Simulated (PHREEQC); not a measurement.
Part of a PHREEQC output (ion-association model, phreeqc.dat) (species under 1e-09 mol/kgw left out):

```
Initial solution 1.

-----------------------------Solution composition------------------------------

	Elements           Molality       Moles

	Ca                2.400e-04   2.400e-04
	Cl                4.800e-04   4.800e-04
	Mn(2)             1.600e-02   1.600e-02
	Na                9.400e-05   9.400e-05
	S(6)              8.305e-02   8.305e-02

----------------------------Description of solution----------------------------

                                       pH  =   1.202      Charge balance
                                       pe  =   4.000
    Specific Conductance (µS/cm,  25°C)  = 27390
                        Density (g/cm³)  =   1.00347
                               Volume (L)  =   1.00553
                        Activity of water  =   0.997
                 Ionic strength (mol/kgw)  =   1.316e-01
                       Mass of water (kg)  =   1.000e+00
                 Total alkalinity (eq/kg)  =  -1.340e-01
                       Temperature (°C)  =  25.00
                  Electrical balance (eq)  =  -4.156e-15
 Percent error, 100*(Cat-|An|)/(Cat+|An|)  =  -0.00
                               Iterations  =   9
                                  Total H  = 1.111464e+02
                                  Total O  = 5.583840e+01

----------------------------Distribution of species----------------------------

                                               Log       Log       Log    mole V
   Species          Molality    Activity  Molality  Activity     Gamma  cm³/mol

   H+              7.707e-02   6.275e-02    -1.113    -1.202    -0.089      0.00
   H2O             5.551e+01   9.971e-01     1.744    -0.001     0.000     18.07
Ca            2.400e-04
   Ca+2            1.418e-04   5.124e-05    -3.848    -4.290    -0.442    -17.35
   CaSO4           6.316e-05   6.511e-05    -4.200    -4.186     0.013      7.50
   CaHSO4+         3.505e-05   2.685e-05    -4.455    -4.571    -0.116     (0)
Cl            4.800e-04
   Cl-             4.724e-04   3.527e-04    -3.326    -3.453    -0.127     18.38
   MnCl+           7.628e-06   5.841e-06    -5.118    -5.234    -0.116     -2.91
Mn(2)         1.600e-02
   Mn+2            1.098e-02   4.065e-03    -1.959    -2.391    -0.432    -17.92
   MnSO4           5.011e-03   5.166e-03    -2.300    -2.287     0.013     22.54
   MnCl+           7.628e-06   5.841e-06    -5.118    -5.234    -0.116     -2.91
Na            9.400e-05
   Na+             9.076e-05   6.985e-05    -4.042    -4.156    -0.114     -1.03
   NaSO4-          3.242e-06   2.502e-06    -5.489    -5.602    -0.113     16.75
S(6)          8.305e-02
   HSO4-           5.689e-02   4.359e-02    -1.245    -1.361    -0.116     40.58
   SO4-2           2.104e-02   7.145e-03    -1.677    -2.146    -0.469     15.76
   MnSO4           5.011e-03   5.166e-03    -2.300    -2.287     0.013     22.54
   CaSO4           6.316e-05   6.511e-05    -4.200    -4.186     0.013      7.50
   CaHSO4+         3.505e-05   2.685e-05    -4.455    -4.571    -0.116     (0)
   NaSO4-          3.242e-06   2.502e-06    -5.489    -5.602    -0.113     16.75

------------------------------Saturation indices-------------------------------

  Phase               SI** log IAP   log K(298 K,   1 atm)

  Gypsum           -1.86     -6.44   -4.58  CaSO4:2H2O
  H2(g)           -10.45    -13.55   -3.10  H2
  H2O(g)           -1.50     -0.00    1.50  H2O
  Halite           -9.18     -7.61    1.57  NaCl
  Hausmannite     -50.59     10.44   61.03  Mn3O4
  Manganite       -20.13      5.21   25.34  MnOOH
  O2(g)           -62.38    -65.27   -2.89  O2
  Pyrochroite     -15.19      0.01   15.20  Mn(OH)2
  Pyrolusite      -30.97     10.41   41.38  MnO2:H2O

**For a gas, SI = log10(fugacity). Fugacity = pressure * phi / 1 atm.
  For ideal gases, phi = 1.
```

Question: What share of the Mn does its main species hold, and what mean charge does dissolved Mn carry?

Answer: Mn+2 holds 69 % of the Mn; over all its species the charge per Mn is 1.37.

No solid was allowed to form. Species that the database lacks are ignored. Rows of some solids may be left out of the saturation table. The pe isn't typed and stays at its default of 4, so the indices of metals, sulfur and redox gases mean little.
